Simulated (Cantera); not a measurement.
A Cantera script and what it prints.

```python
import numpy as np
import cantera as ct

gas_names = [...]  # 136 gases of nasa_gas.yaml made of C, H, N, O
cond_names = """
    C(gr) C6H6(L) C7H8(L) C8H18(L),n-octa H2O(s) H2O(L)
""".split()


# ... load() reads the species with a 1 bar reference pressure and builds the phases ...
atoms = {
    'C2H2': {'C': 2, 'H': 2},
    'O2': {'O': 2},
    'N2': {'N': 2},
}
top_T = {'C(gr)': 4500}  # K; cautious upper limits of use, not melting points


# ... equilibrate(T, P, feed) seeds the gas with the atoms and calls Mixture.equilibrate('TP', solver="vcs", rtol=1e-11, max_steps=5000) ...
results = []
feed = {'C2H2': 1, 'O2': 0.026, 'N2': 44}  # mol
P = 13332.2  # Pa
for T in [1650, 1750, 1850, 1950, 2050, 2150, 2250, 2350, 2450, 2550]:
    mix = equilibrate(T, P, feed)
    results.append((T, P, feed, dict(zip(mix.species_names, mix.species_moles))))
    x = sorted(zip(gas.X, gas.species_names), reverse=True)
    print(f"T = {T:g} K  P = {P:g} Pa  gas = {mix.phase_moles(0):.4g} mol")
    print("   x: " + "  ".join(f"{s} {v:.3e}" for v, s in x if v > 1e-05))
    print("   condensed (mol): " + ("  ".join(f"{mix.phase(i).name} {mix.phase_moles(i):.4g}"
          for i in range(1, mix.n_phases) if mix.phase_moles(i) > 1e-12) or "none"))
```

It prints:

```
T = 1650 K  P = 13332.2 Pa  gas = 45.05 mol
   x: N2 9.764e-01  H2 2.197e-02  CO 1.154e-03  HCN 4.046e-04  H 3.688e-05  HNC 1.063e-05
   condensed (mol): C(gr) 1.929
T = 1750 K  P = 13332.2 Pa  gas = 45.05 mol
   x: N2 9.762e-01  H2 2.179e-02  CO 1.154e-03  HCN 6.968e-04  H 9.402e-05  HNC 2.356e-05
   condensed (mol): C(gr) 1.915
T = 1850 K  P = 13332.2 Pa  gas = 45.06 mol
   x: N2 9.760e-01  H2 2.149e-02  CO 1.154e-03  HCN 1.127e-03  H 2.163e-04  HNC 4.771e-05
   condensed (mol): C(gr) 1.895
T = 1950 K  P = 13332.2 Pa  gas = 45.06 mol
   x: N2 9.755e-01  H2 2.104e-02  HCN 1.726e-03  CO 1.154e-03  H 4.554e-04  HNC 8.939e-05  C2H2,acetylene 1.150e-05
   condensed (mol): C(gr) 1.865
T = 2050 K  P = 13332.2 Pa  gas = 45.07 mol
   x: N2 9.749e-01  H2 2.038e-02  HCN 2.518e-03  CO 1.154e-03  H 8.871e-04  HNC 1.564e-04  C2H2,acetylene 2.164e-05
   condensed (mol): C(gr) 1.825
T = 2150 K  P = 13332.2 Pa  gas = 45.09 mol
   x: N2 9.740e-01  H2 1.945e-02  HCN 3.513e-03  H 1.611e-03  CO 1.153e-03  HNC 2.571e-04  C2H2,acetylene 3.768e-05
   condensed (mol): C(gr) 1.774
T = 2250 K  P = 13332.2 Pa  gas = 45.11 mol
   x: N2 9.727e-01  H2 1.819e-02  HCN 4.696e-03  H 2.743e-03  CO 1.153e-03  HNC 3.991e-04  C2H2,acetylene 6.088e-05  CN 2.762e-05  C2N2 1.426e-05
   condensed (mol): C(gr) 1.71
T = 2350 K  P = 13332.2 Pa  gas = 45.15 mol
   x: N2 9.711e-01  H2 1.655e-02  HCN 6.022e-03  H 4.395e-03  CO 1.152e-03  HNC 5.866e-04  C2H2,acetylene 9.133e-05  CN 7.382e-05  C2N2 2.894e-05
   condensed (mol): C(gr) 1.635
T = 2450 K  P = 13332.2 Pa  gas = 45.21 mol
   x: N2 9.691e-01  H2 1.456e-02  HCN 7.404e-03  H 6.639e-03  CO 1.150e-03  HNC 8.175e-04  CN 1.819e-04  C2H2,acetylene 1.270e-04  C2N2 5.541e-05
   condensed (mol): C(gr) 1.551
T = 2550 K  P = 13332.2 Pa  gas = 45.28 mol
   x: N2 9.666e-01  H2 1.228e-02  H 9.467e-03  HCN 8.722e-03  CO 1.148e-03  HNC 1.081e-03  CN 4.169e-04  C2H2,acetylene 1.633e-04  C2N2 1.007e-04  C2H 1.003e-05
   condensed (mol): C(gr) 1.459
```

Equilibrium computed with Cantera from the NASA thermochemical tables; the gas is ideal and each condensed phase is pure.
